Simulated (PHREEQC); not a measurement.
PHREEQC input (ion-association model, wateq4f.dat):

```
SOLUTION 1
  temp 5
  units mol/kgw
  pH 7 charge
  S(6) 0.006
  K 0.006
END
```

Output (species under 1e-12 mol/kgw left out):

```
Initial solution 1.

-----------------------------Solution composition------------------------------

	Elements           Molality       Moles

	K                 6.000e-03   6.000e-03
	S(6)              6.000e-03   6.000e-03

----------------------------Description of solution----------------------------

                                       pH  =   2.347      Charge balance
                                       pe  =   4.000
                        Activity of water  =   1.000
                 Ionic strength (mol/kgw)  =   1.581e-02
                       Mass of water (kg)  =   1.000e+00
                 Total alkalinity (eq/kg)  =  -6.000e-03
                       Temperature (°C)  =   5.00
                  Electrical balance (eq)  =   1.191e-14
 Percent error, 100*(Cat-|An|)/(Cat+|An|)  =   0.00
                               Iterations  =   9
                                  Total H  = 1.110184e+02
                                  Total O  = 5.553022e+01

----------------------------Distribution of species----------------------------

                                               Log       Log       Log    mole V
   Species          Molality    Activity  Molality  Activity     Gamma  cm³/mol

   H+              4.991e-03   4.495e-03    -2.302    -2.347    -0.045      0.00
   H2O             5.551e+01   9.997e-01     1.744    -0.000     0.000     18.02
K             6.000e-03
   K+              5.914e-03   5.221e-03    -2.228    -2.282    -0.054     (0)
   KSO4-           8.640e-05   7.684e-05    -4.064    -4.114    -0.051     (0)
S(6)          6.000e-03
   SO4-2           4.904e-03   3.045e-03    -2.309    -2.516    -0.207     (0)
   HSO4-           1.009e-03   8.944e-04    -2.996    -3.048    -0.052     (0)
   KSO4-           8.640e-05   7.684e-05    -4.064    -4.114    -0.051     (0)

------------------------------Saturation indices-------------------------------

  Phase               SI** log IAP   log K(278 K,   1 atm)

  H2(g)           -12.69    -15.75   -3.06  H2
  H2O(g)           -2.06     -0.00    2.06  H2O
  O2(g)           -65.08    -67.80   -2.71  O2

**For a gas, SI = log10(fugacity). Fugacity = pressure * phi / 1 atm.
  For ideal gases, phi = 1.
```

This is a speciation only: nothing precipitates in the calculation. Species that the database lacks are ignored. At this temperature some constants are extrapolated from 25 °C, and those without enthalpy data are left unchanged. Rows of some solids may be left out of the saturation table. The pe isn't typed and stays at its default of 4, so the indices of metals, sulfur and redox gases mean little. Solids whose constants lack an enthalpy keep their 25 °C log K in the table.
